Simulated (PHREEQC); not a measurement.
Dissolve 0.017 mol/kgw NaAsO2, 0.00069 mol/kgw H3PO4 and 0.26 mol/kgw NaCl at 25 °C. Closed to the air; pH follows from the charge balance.

Equilibrium calculation in PHREEQC: ion-association model, wateq4f.dat.

```json
{
  "pH": "9.99",
  "ionic_strength": "0.278 mol/kgw",
  "activity_of_water": "0.991",
  "total_alkalinity": "16.3 meq/kg"
}
```

```
species  molality  activity   log γ
-------  --------  --------  ------
Na+         0.277     0.202  -0.138
Cl-         0.260     0.179  -0.163
H2AsO3-    0.0155    0.0114  -0.134
H3AsO3    0.00154   0.00164   0.028
HPO4-2   0.000591  0.000157  -0.576
OH-      0.000143   9.72e-5  -0.167
NaHPO4-   8.49e-5   6.16e-5  -0.139
PO4-3     1.37e-5   6.93e-7  -1.296
HAsO3-2   7.61e-7   2.22e-7  -0.534
```

No solid was allowed to form. H3PO4, which wateq4f.dat lacks, is added to it with the constant of phreeqc.dat.
